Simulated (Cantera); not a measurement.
An adiabatic, constant-volume homogeneous reactor starts with 3.19 % C2H4, 20.3 % O2, 76.5 % N2, at 1400 K and 750 Torr.

Cantera simulation using GRI-Mech 3.0 (53 species, 325 reactions); the numbers are that mechanism's predictions, not measurements. GRI-Mech 3.0 was tuned for natural gas; its chemistry of ethylene as a main component is partial and can be far from experiment.

One state of this run: T (K) = 2599; P (bar) = 1.88; x C2H4 = <1e-12; x O2 = 0.105; x O = 0.00560; x CO2 = 0.0553; x C2H2 = <1e-12. x: mole fraction; the columns are a selection and need not sum to one.

Q: Which value of t (s) does it belong to?
(A) 3.24e-5
(B) 0.000130
(C) 0.000525
(D) 8.05e-6

A: C, 0.000525
